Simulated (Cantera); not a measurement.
What does this Cantera script print?

```python
import numpy as np
import cantera as ct

gas = ct.Solution("gri30.yaml")
gas.TPX = 450, 500000, {'C2H6': 1, 'O2': 3.5, 'N2': 13.2, 'H2': 1.6}
flame = ct.FreeFlame(gas, width=0.013)
flame.set_refine_criteria(ratio=3, slope=0.08, curve=0.16)
flame.transport_model = "mixture-averaged"
flame.solve(loglevel=0, auto=True)
z, T = flame.grid, flame.T
thick = (T[-1] - T[0]) / np.gradient(T, z).max()
show = ['C2H6', 'O2', 'H2', 'CH2', 'NO', 'HO2']
print(f"laminar burning velocity  {flame.velocity[0] * 100:.3f} cm/s")
print(f"burnt temperature         {T[-1]:.1f} K")
print(f"thermal thickness         {thick * 1e3:.4f} mm")
print(f"grid points               {len(z)}")
z0 = z[flame.heat_release_rate.argmax()]
print(f"{'z/mm':>9s}{'T/K':>9s}{'u/(m/s)':>9s}" + "".join(f"{s:>11s}" for s in show))
rows = []
for k in (-3, -2, -1.5, -1, -0.5, -0.25, 0, 0.25, 0.5, 1, 2, 4, 8):
    zz = z0 + k * thick
    rows.append([k * thick, np.interp(zz, z, T), np.interp(zz, z, flame.velocity),
                 *(np.interp(zz, z, flame.X[gas.species_index(s)]) for s in show)])
    print(f"{rows[-1][0] * 1e3:9.3f}{rows[-1][1]:9.1f}{rows[-1][2]:9.3f}" + "".join(f"{x:11.3e}" for x in rows[-1][3:]))
```

It prints:

```
laminar burning velocity  72.773 cm/s
burnt temperature         2320.4 K
thermal thickness         0.0760 mm
grid points               153
     z/mm      T/K  u/(m/s)       C2H6         O2         H2        CH2         NO        HO2
   -0.228    450.4    0.727  5.187e-02  1.816e-01  8.169e-02  4.997e-24  2.204e-10  1.050e-07
   -0.152    454.0    0.732  5.199e-02  1.819e-01  7.914e-02  1.336e-20  3.061e-09  1.422e-06
   -0.114    467.0    0.750  5.205e-02  1.818e-01  7.583e-02  3.009e-18  1.719e-08  7.655e-06
   -0.076    550.4    0.883  5.110e-02  1.773e-01  6.907e-02  1.887e-14  1.903e-07  6.943e-05
   -0.038    989.9    1.608  3.713e-02  1.408e-01  5.863e-02  2.134e-08  3.769e-06  4.837e-04
   -0.019   1424.2    2.356  1.657e-02  9.832e-02  5.322e-02  3.234e-06  1.080e-05  4.161e-04
    0.000   1837.3    3.089  1.286e-03  5.047e-02  4.614e-02  5.589e-05  2.155e-05  1.579e-04
    0.019   2044.4    3.446  7.347e-06  2.047e-02  3.786e-02  4.728e-05  3.709e-05  3.340e-05
    0.038   2118.7    3.562  2.591e-08  8.669e-03  3.362e-02  9.163e-06  5.090e-05  1.172e-05
    0.076   2178.3    3.645  4.391e-12  3.060e-03  3.242e-02  1.593e-07  6.417e-05  4.487e-06
    0.152   2232.9    3.723  5.707e-17  1.402e-03  3.261e-02  3.165e-10  7.227e-05  2.077e-06
    0.304   2276.3    3.787  2.098e-20  6.047e-04  3.235e-02  2.540e-13  7.740e-05  8.034e-07
    0.608   2303.3    3.826  1.138e-23  2.142e-04  3.210e-02  4.724e-14  8.098e-05  2.299e-07
```

Detailed kinetics in Cantera: GRI-Mech 3.0 (53 species, 325 reactions). Burning velocities carry a grid error of a few per cent, more on coarse grids.
